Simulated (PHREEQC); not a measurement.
A solution holds 1.6 mmol/kgw FeCl3 and 0.55 mmol/kgw ZnCl2, at 25 °C. It is in equilibrium with CO2 at log p = -3.5 (atm). Otherwise closed; pH follows from the charge balance.

Model: ion-association model, phreeqc.dat, run in PHREEQC.

**Question.** Give the saturation index SI = log(IAP/K) of Hematite (Fe2O3), Fe(OH)3(a) (Fe(OH)3), Goethite (FeOOH), before anything precipitates. Which could form?

**Answer.** Hematite +13.53; Fe(OH)3(a) -0.13; Goethite +5.76. Supersaturated: Hematite, Goethite. (pH 2.87.)
